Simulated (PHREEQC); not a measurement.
Part of a PHREEQC output (ion-association model, wateq4f.dat) (species under 1e-09 mol/kgw left out):

```
Initial solution 1.

-----------------------------Solution composition------------------------------

	Elements           Molality       Moles

	Cl                9.100e-04   9.100e-04
	Cs                5.600e-03   5.600e-03
	F                 8.160e-02   8.160e-02

----------------------------Description of solution----------------------------

                                       pH  =   2.300      Charge balance
                                       pe  =   4.000
                        Activity of water  =   0.999
                 Ionic strength (mol/kgw)  =   1.111e-02
                       Mass of water (kg)  =   1.000e+00
                 Total alkalinity (eq/kg)  =  -7.691e-02
                       Temperature (°C)  =  20.00
                  Electrical balance (eq)  =  -8.874e-13
 Percent error, 100*(Cat-|An|)/(Cat+|An|)  =  -0.00
                               Iterations  =   8
                                  Total H  = 1.110893e+02
                                  Total O  = 5.550622e+01

----------------------------Distribution of species----------------------------

                                               Log       Log       Log    mole V
   Species          Molality    Activity  Molality  Activity     Gamma  cm³/mol

   H+              5.506e-03   5.014e-03    -2.259    -2.300    -0.041      0.00
   H2O             5.551e+01   9.986e-01     1.744    -0.001     0.000     18.05
Cl            9.100e-04
   Cl-             9.100e-04   8.159e-04    -3.041    -3.088    -0.047     (0)
Cs            5.600e-03
   Cs+             5.600e-03   5.031e-03    -2.252    -2.298    -0.047     (0)
F             8.160e-02
   HF              5.252e-02   5.266e-02    -1.280    -1.279     0.001     (0)
   H2F2            8.613e-03   8.635e-03    -2.065    -2.064     0.001     (0)
   F-              8.541e-03   7.655e-03    -2.068    -2.116    -0.048     (0)
   HF2-            1.655e-03   1.483e-03    -2.781    -2.829    -0.048     (0)

------------------------------Saturation indices-------------------------------

  Phase               SI** log IAP   log K(293 K,   1 atm)

  H2(g)           -12.60    -15.73   -3.13  H2
  H2O(g)           -1.64     -0.00    1.64  H2O
  O2(g)           -59.71    -62.57   -2.85  O2

**For a gas, SI = log10(fugacity). Fugacity = pressure * phi / 1 atm.
  For ideal gases, phi = 1.
```

### Question
What share of the F does its main species hold, and what mean charge does dissolved F carry?

### Answer
HF holds 64 % of the F; over all its species the charge per F is -0.12.

Precipitation was switched off in this run. wateq4f.dat counts part of the HF as a dimer, H2F2, which phreeqc.dat doesn't know; its constant is uncertain. Rows of some solids may be left out of the saturation table. The pe isn't typed and stays at its default of 4, so the indices of metals, sulfur and redox gases mean little.
